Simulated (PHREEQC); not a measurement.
Model water analysis in mg/kgw, 30 °C, pH 6.97:

```csv
constituent,mg/kgw
Na,1950
K,32.4
Ca,273
Mg,820
Cl,4270
S(6) as SO4,2020
Alkalinity as HCO3,3.87
B,1.21
Ba,2.75
Si as SiO2,3.9
Sr,79.5
```

Valence states are taken as typed.

Computed with PHREEQC (Pitzer model, pitzer.dat).

### Question
The ionic strength comes out as 0.228 mol/kgw. What activity coefficients do Na+, Cl-, SO4-2, Ca+2, Sr+2 get?

### Answer
Na+ 0.75, Cl- 0.71, SO4-2 0.17, Ca+2 0.26, Sr+2 0.26. Single-ion values are on the MacInnes scale.

No solid was allowed to form. The solution is supersaturated, for example in Barite, Celestite, so a real one may precipitate; this is no full list. Complexes and solids missing from the database can't appear.
